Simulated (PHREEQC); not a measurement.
PHREEQC input (ion-association model, wateq4f.dat):

```
SOLUTION_MASTER_SPECIES
  Tma  Tma+  0  Tma  74.145  # tetramethylammonium, taken as a free cation
SOLUTION_SPECIES
  Tma+ = Tma+
    -log_k 0
    -gamma 4.0 0
SOLUTION 1
  temp 20
  units mmol/kgw
  pH 7 charge
  Br 2.8
  Cd 1.4
  Tma 0.034
  F 0.208
  Na 0.154
END
```

Output (species under 1e-12 mol/kgw left out):

```
Initial solution 1.

-----------------------------Solution composition------------------------------

	Elements           Molality       Moles

	Br                2.800e-03   2.800e-03
	Cd                1.400e-03   1.400e-03
	F                 2.080e-04   2.080e-04
	Na                1.540e-04   1.540e-04
	Tma               3.400e-05   3.400e-05

----------------------------Description of solution----------------------------

                                       pH  =   4.820      Charge balance
                                       pe  =   4.000
                        Activity of water  =   1.000
                 Ionic strength (mol/kgw)  =   3.765e-03
                       Mass of water (kg)  =   1.000e+00
                 Total alkalinity (eq/kg)  =  -2.000e-05
                       Temperature (°C)  =  20.00
                  Electrical balance (eq)  =   4.699e-16
 Percent error, 100*(Cat-|An|)/(Cat+|An|)  =   0.00
                               Iterations  =   5
                                  Total H  = 1.110125e+02
                                  Total O  = 5.550622e+01

----------------------------Distribution of species----------------------------

                                               Log       Log       Log    mole V
   Species          Molality    Activity  Molality  Activity     Gamma  cm³/mol

   H+              1.608e-05   1.514e-05    -4.794    -4.820    -0.026      0.00
   OH-             4.794e-10   4.485e-10    -9.319    -9.348    -0.029     (0)
   H2O             5.551e+01   9.999e-01     1.744    -0.000     0.000     18.05
Br            2.800e-03
   Br-             2.481e-03   2.322e-03    -2.605    -2.634    -0.029     (0)
   CdBr+           3.121e-04   2.922e-04    -3.506    -3.534    -0.029     (0)
   CdBr2           3.557e-06   3.560e-06    -5.449    -5.449     0.000     (0)
Cd            1.400e-03
   Cd+2            1.082e-03   8.311e-04    -2.966    -3.080    -0.115     (0)
   CdBr+           3.121e-04   2.922e-04    -3.506    -3.534    -0.029     (0)
   CdBr2           3.557e-06   3.560e-06    -5.449    -5.449     0.000     (0)
   CdF+            2.111e-06   1.976e-06    -5.675    -5.704    -0.029     (0)
   CdOH+           3.345e-09   3.132e-09    -8.476    -8.504    -0.029     (0)
   CdF2            9.370e-10   9.378e-10    -9.028    -9.028     0.000     (0)
   Cd2OH+3         2.460e-11   1.358e-11   -10.609   -10.867    -0.258     (0)
F             2.080e-04
   F-              2.019e-04   1.889e-04    -3.695    -3.724    -0.029     (0)
   HF              3.920e-06   3.923e-06    -5.407    -5.406     0.000     (0)
   CdF+            2.111e-06   1.976e-06    -5.675    -5.704    -0.029     (0)
   NaF             1.566e-08   1.568e-08    -7.805    -7.805     0.000     (0)
   HF2-            2.915e-09   2.727e-09    -8.535    -8.564    -0.029     (0)
   CdF2            9.370e-10   9.378e-10    -9.028    -9.028     0.000     (0)
   H2F2            4.788e-11   4.793e-11   -10.320   -10.319     0.000     (0)
Na            1.540e-04
   Na+             1.540e-04   1.442e-04    -3.813    -3.841    -0.028     (0)
   NaF             1.566e-08   1.568e-08    -7.805    -7.805     0.000     (0)
Tma           3.400e-05
   Tma+            3.400e-05   3.182e-05    -4.469    -4.497    -0.029     (0)

------------------------------Saturation indices-------------------------------

  Phase               SI** log IAP   log K(293 K,   1 atm)

  Cd(gamma)       -24.90    -11.08   13.82  Cd
  Cd(OH)2          -7.09      6.56   13.65  Cd(OH)2
  Cd(OH)2(a)       -7.43      6.56   13.99  Cd(OH)2
  CdBr2:4H2O       -5.84     -8.35   -2.51  CdBr2:4H2O
  CdF2             -7.67    -10.53   -2.86  CdF2
  CdMetal         -24.80    -11.08   13.72  Cd
  H2(g)           -17.64    -20.77   -3.13  H2
  H2O(g)           -1.64     -0.00    1.64  H2O
  Monteponite      -7.52      6.56   14.08  CdO
  O2(g)           -49.63    -52.49   -2.85  O2

**For a gas, SI = log10(fugacity). Fugacity = pressure * phi / 1 atm.
  For ideal gases, phi = 1.
```

No solid was allowed to form. (CH3)4N+ isn't in the database: it is added as a free cation with an ion size of 4 Å. Rows of some solids may be left out of the saturation table. The pe isn't typed and stays at its default of 4, so the indices of metals, sulfur and redox gases mean little.
